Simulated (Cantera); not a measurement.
A closed system holds: 1 mol Cu, 0.042 mol CO2, 1.6 mol N2, a varied amount of O2, held at 1.00 bar.

Cantera equilibrium calculation (NASA polynomials, part measured and part estimated; ideal gas, pure solids and liquids). Candidate condensed phases: C, Cu, CuO, Cu2O; 27 gas species. Each liquid is taken as pure. Mutual solubility and eutectic melting of coexisting phases are not modelled. Kinetics and transport are ignored.

Stable condensed phases, one row left out:

```
T in K \ n(O2) in mol
         0.018 0.025 0.036  0.05 0.071   0.1  0.14   0.2  0.29  0.41  0.57  0.81   1.2
   1800      A     A     A     A     A     A     A     A     B     B     B     B     B
   1725      A     A     A     A     A     A     A     A     B     B     B     B     B
   1650      A     A     A     A     A     A     A     A     B     B     B     B     B
   1575      A     A     A     A     A     A     A     A     B     B     B     B     B
   1500      A     A     A     A     A     A     A     A     B     B     B     B     B
   1425      A     A     A     A     A     A     A     A     B     B     B     B     B
   1275      A     A     A     A     A     A     A     A     B     B     C     D     D
   1200      A     A     A     A     A     A     A     A     B     C     D     D     D
```

A: Cu + Cu2O; B: Cu2O; C: CuO + Cu2O; D: CuO.

**Question.** Give the row for 1350 K.

**Answer.** 0.018: Cu + Cu2O; 0.025: Cu + Cu2O; 0.036: Cu + Cu2O; 0.05: Cu + Cu2O; 0.071: Cu + Cu2O; 0.1: Cu + Cu2O; 0.14: Cu + Cu2O; 0.2: Cu + Cu2O; 0.29: Cu2O; 0.41: Cu2O; 0.57: Cu2O; 0.81: Cu2O; 1.2: Cu2O.
